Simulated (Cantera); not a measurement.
Cantera with NASA thermochemical tables; ideal gases at 1 bar, condensed phases pure. Values are per mole of reaction as written; species without (g) are pure solids or liquids, kept so even where they would boil at 1 bar.

Task: Between 300 and 1823 K, where is each reaction favourable under standard conditions?
- NH3(g) + Cr = 3 H(g) + CrN

Result: 
- NH3(g) + Cr = 3 H(g) + CrN: ΔG° is 533 kJ at 300 K and 213 kJ at 1823 K; it stays positive (K < 1). ΔH° is 622 kJ and ΔS° 225 J/K at 1823 K.
